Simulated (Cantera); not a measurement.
A Cantera script and what it prints.

```python
import numpy as np
import cantera as ct

gas_names = """
    H2O NO2 NbO2 NH3
""".split()
cond_names = """
    NbO(s) NbO(L)
""".split()


# ... load() reads the species with a 1 bar reference pressure and builds the phases ...
species = {s.name: s for s in load("nasa_gas.yaml", gas_names) + load("nasa_condensed.yaml", cond_names)}
# Each term lists the table entries of one substance; the one whose range holds T is used.
reactions = {
    '7 NbO + 3 H2O(g) + 2 NO2(g) = 7 NbO2(g) + 2 NH3(g)':
        [(-7, ['NbO(s)', 'NbO(L)']), (-3, ['H2O']), (-2, ['NO2']), (7, ['NbO2']), (2, ['NH3'])],
}


def pick(names, T):
    return next(species[n] for n in names if species[n].thermo.min_temp <= T <= species[n].thermo.max_temp)


results = []
for label, terms in reactions.items():
    print(label)
    print("     T/K   dH/kJ  dS/(J/K)   dG/kJ   log10 K")
    for T in [1425, 1500, 1575, 1650, 1725, 1800, 1875, 1950, 2025, 2100, 2175]:
        used = [(nu, pick(names, T)) for nu, names in terms]
        dH = sum(nu * s.thermo.h(T) for nu, s in used) / 1e6
        dS = sum(nu * s.thermo.s(T) for nu, s in used) / 1e3
        dG = dH - T * dS / 1e3
        logK = -dG * 1e6 / (ct.gas_constant * T * np.log(10))
        results.append((label, T, dH, dS, dG, logK, [s.name for _, s in used]))
        print(f"{T:8g} {dH:8.1f} {dS:8.1f} {dG:8.1f} {logK:8.2f}")
```

Result:

```
7 NbO + 3 H2O(g) + 2 NO2(g) = 7 NbO2(g) + 2 NH3(g)
     T/K   dH/kJ  dS/(J/K)   dG/kJ   log10 K
    1425   2004.3    794.8    871.6   -31.95
    1500   1995.7    789.0    812.2   -28.28
    1575   1986.7    783.1    753.3   -24.98
    1650   1977.5    777.4    694.8   -21.99
    1725   1967.8    771.7    636.7   -19.28
    1800   1957.8    766.0    579.0   -16.80
    1875   1947.5    760.4    521.8   -14.54
    1950   1936.8    754.8    465.0   -12.45
    2025   1925.7    749.2    408.6   -10.54
    2100   1914.3    743.7    352.6    -8.77
    2175   1902.5    738.2    297.0    -7.13
```

Cantera with NASA thermochemical tables; ideal gases at 1 bar, condensed phases pure. NbO: taken at fixed stoichiometry. Condensed species are held in their standard states even where they would react or evaporate.
